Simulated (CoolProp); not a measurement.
The fluid at 268.77 K and 0.0873 MPa is compressed adiabatically to 0.665 MPa with isentropic efficiency 0.85. The same conditions are run with several fluids, on thermodynamics alone (safety and materials aside).

Computed with CoolProp (reference Helmholtz-energy equation of state of each fluid (sulfur dioxide: Gao 2016; hydrogen chloride: Thol 2018; R143a: Lemmon and Jacobsen 2000; vinyl chloride: Thol 2022; R1234ze(E): Thol 2016)).

Rank sulfur dioxide, hydrogen chloride, R143a, vinyl chloride, R1234ze(E) by work (kJ/kg), highest first.

hydrogen chloride (197), sulfur dioxide (101), vinyl chloride (96.9), R143a (68.4), R1234ze(E) (48.1)

```tsv
fluid	final temperature (K)	final density (kg/m³)
sulfur dioxide	428.2	12.3
hydrogen chloride	516.4	5.69
R143a	347.2	20.8
vinyl chloride	382.6	13.9
R1234ze(E)	332.4	31.0
```
